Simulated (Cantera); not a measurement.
A Cantera script and its output.

```python
import numpy as np
import cantera as ct

gas = ct.Solution("gri30.yaml")
gas.TPX = 1600, 101325, {'C2H4': 0.55, 'O2': 6.98, 'N2': 46}
reactor = ct.IdealGasReactor(gas, energy="on", clone=False)
net = ct.ReactorNet([reactor])
net.rtol, net.atol = 1e-08, 1e-16
show = ['C2H4', 'O2', 'H2O', 'CO', 'NO']
times = np.geomspace(2e-06, 3, 15)

steps = ct.SolutionArray(gas, extra=["t"])
rows = []
print(f"{'t/s':>10s}{'T/K':>9s}{'P/Pa':>11s}" + "".join(f"{s:>11s}" for s in show))
for t in times:
    while net.time < t:
        t_next = net.step()
        steps.append(gas.state, t=t_next)
    rows.append([np.interp(t, steps.t, y) for y in (steps.T, steps.P, *steps(*show).X.T)])
    print(f"{t:10.3e}{rows[-1][0]:9.1f}{rows[-1][1]:11.4g}" + "".join(f"{x:11.3e}" for x in rows[-1][2:]))
rate = np.gradient(steps.T, steps.t)
print("integrator steps:", len(steps.t))
if steps.T.max() > steps.T[0] + 200:
    print(f"time of steepest temperature rise: {steps.t[rate.argmax()]:.4e} s")
gas.TPX = 1600, 101325, {'C2H4': 0.55, 'O2': 6.98, 'N2': 46}
gas.equilibrate("UV")
print(f"equilibrium (UV): T = {gas.T:.1f} K  " + "  ".join(f"{s} {gas[s].X[0]:.3e}" for s in show))
```

It prints:

```
       t/s      T/K       P/Pa       C2H4         O2        H2O         CO         NO
 2.000e-06   1600.0  1.013e+05  1.027e-02  1.304e-01  5.149e-10  2.119e-09  1.142e-16
 5.523e-06   1600.0  1.013e+05  1.027e-02  1.304e-01  9.685e-09  2.205e-08  1.585e-15
 1.525e-05   1600.0  1.013e+05  1.027e-02  1.304e-01  3.328e-07  5.820e-07  4.525e-14
 4.212e-05   1608.5   1.02e+05  8.634e-03  1.283e-01  7.570e-04  9.663e-04  5.738e-10
 1.163e-04   1870.2  1.198e+05  1.556e-20  9.853e-02  1.684e-02  9.096e-03  3.222e-06
 3.212e-04   1977.3  1.259e+05  1.386e-30  9.707e-02  1.779e-02  2.491e-03  1.828e-05
 8.870e-04   2045.7  1.298e+05 -3.799e-31  9.850e-02  1.923e-02  7.862e-04  4.083e-05
 2.449e-03   2068.6  1.311e+05  5.245e-28  9.908e-02  1.989e-02  2.112e-04  6.144e-05
 6.764e-03   2071.7  1.313e+05 -2.290e-33  9.915e-02  2.001e-02  1.347e-04  8.652e-05
 1.868e-02   2071.5  1.313e+05  1.878e-36  9.912e-02  2.001e-02  1.339e-04  1.497e-04
 5.159e-02   2071.0  1.312e+05  1.841e-36  9.904e-02  2.001e-02  1.334e-04  3.219e-04
 1.425e-01   2069.7  1.311e+05  1.739e-36  9.881e-02  2.001e-02  1.322e-04  7.785e-04
 3.934e-01   2066.3  1.309e+05  1.652e-36  9.826e-02  2.002e-02  1.293e-04  1.894e-03
 1.086e+00   2060.0  1.305e+05  1.213e-36  9.722e-02  2.004e-02  1.239e-04  3.989e-03
 3.000e+00   2054.2  1.301e+05  9.877e-37  9.628e-02  2.005e-02  1.192e-04  5.895e-03
integrator steps: 1555
time of steepest temperature rise: 5.2688e-05 s
equilibrium (UV): T = 2053.2 K  C2H4 1.305e-36  O2 9.610e-02  H2O 2.005e-02  CO 1.184e-04  NO 6.250e-03
```

Computed with Cantera and GRI-Mech 3.0 (53 species, 325 reactions). GRI-Mech 3.0 was tuned for natural gas; its chemistry of ethylene as a main component is partial and can be far from experiment.
